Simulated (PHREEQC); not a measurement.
Part of a PHREEQC output (ion-association model, phreeqc.dat) (species under 1e-09 mol/kgw left out):

```
Initial solution 1.

-----------------------------Solution composition------------------------------

	Elements           Molality       Moles

	Cl                2.900e-02   2.900e-02
	K                 3.760e-02   3.760e-02
	P                 8.150e-03   8.150e-03

----------------------------Description of solution----------------------------

                                       pH  =   5.749      Charge balance
                                       pe  =   4.000
    Specific Conductance (µS/cm,  20°C)  = 4133
                        Density (g/cm³)  =   1.00036
                               Volume (L)  =   1.00292
                        Activity of water  =   0.999
                 Ionic strength (mol/kgw)  =   3.802e-02
                       Mass of water (kg)  =   1.000e+00
                 Total alkalinity (eq/kg)  =   4.500e-04
                       Temperature (°C)  =  20.00
                  Electrical balance (eq)  =  -2.780e-14
 Percent error, 100*(Cat-|An|)/(Cat+|An|)  =  -0.00
                               Iterations  =   8
                                  Total H  = 1.110283e+02
                                  Total O  = 5.553882e+01

----------------------------Distribution of species----------------------------

                                               Log       Log       Log    mole V
   Species          Molality    Activity  Molality  Activity     Gamma  cm³/mol

   H+              2.060e-06   1.783e-06    -5.686    -5.749    -0.063      0.00
   OH-             4.616e-09   3.834e-09    -8.336    -8.416    -0.081     -4.14
   H2O             5.551e+01   9.987e-01     1.744    -0.001     0.000     18.05
Cl            2.900e-02
   Cl-             2.900e-02   2.415e-02    -1.538    -1.617    -0.079     18.05
K             3.760e-02
   K+              3.758e-02   3.126e-02    -1.425    -1.505    -0.080      8.97
   KHPO4-          1.587e-05   1.340e-05    -4.799    -4.873    -0.073     38.68
P             8.150e-03
   H2PO4-          7.695e-03   6.499e-03    -2.114    -2.187    -0.073     33.51
   HPO4-2          4.378e-04   2.199e-04    -3.359    -3.658    -0.299      7.44
   KHPO4-          1.587e-05   1.340e-05    -4.799    -4.873    -0.073     38.68
   H3PO4           1.592e-06   1.606e-06    -5.798    -5.794     0.004     47.12

------------------------------Saturation indices-------------------------------

  Phase               SI** log IAP   log K(293 K,   1 atm)

  H2(g)           -19.54    -22.63   -3.09  H2
  H2O(g)           -1.63     -0.00    1.63  H2O
  O2(g)           -45.92    -48.77   -2.85  O2
  Sylvite          -4.00     -3.12    0.87  KCl

**For a gas, SI = log10(fugacity). Fugacity = pressure * phi / 1 atm.
  For ideal gases, phi = 1.
```

### Question
What share of the P does its main species hold, and what mean charge does dissolved P carry?

### Answer
H2PO4- holds 94 % of the P; over all its species the charge per P is -1.05.

No solid was allowed to form. Complexes and solids missing from the database can't appear. Rows of some solids may be left out of the saturation table. The pe isn't typed and stays at its default of 4, so the indices of metals, sulfur and redox gases mean little.
